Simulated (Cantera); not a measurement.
A closed system holds: 1 mol CF4, 1.5 mol H2, 0.011 mol CH4, held at 3073 K and 5.20 Pa.

Method: chemical equilibrium by Gibbs-energy minimisation in Cantera with the NASA 1993 tables (ideal gas, pure condensed phases). Candidate condensed phases: C, C6H6, C7H8, C8H18; 95 gas species. Kinetics and transport are ignored.

Base state: F 0.483, H 0.362, C 0.111, HF 0.0334, C2 0.00443, CF 0.00375, C3 0.00249, H2 0.000176 (mole fractions); condensed: gas only.

Problem. What changes in the equilibrium state with this change: pressure from 5.20 Pa to 0.100 bar?

Solution. 
| species | before | after |
|---|---|---|
| HF | 0.0334 | 0.747 |
| F | 0.483 | 0.192 |
| CF | 0.00375 | 0.0258 |
| H | 0.362 | 0.0106 |
| CF2 | 2.99e-6 | 0.0157 |
| C | 0.111 | 0.000998 |
| CF3 | <1e-9 | 3.19e-5 |
| C2F2 | <1e-9 | 1.08e-5 |
| C2HF | 6.89e-9 | 4.59e-5 |
| C5 | 1.90e-7 | 0.000151 |
| C(graphite), mol | 0 | 0.749 |
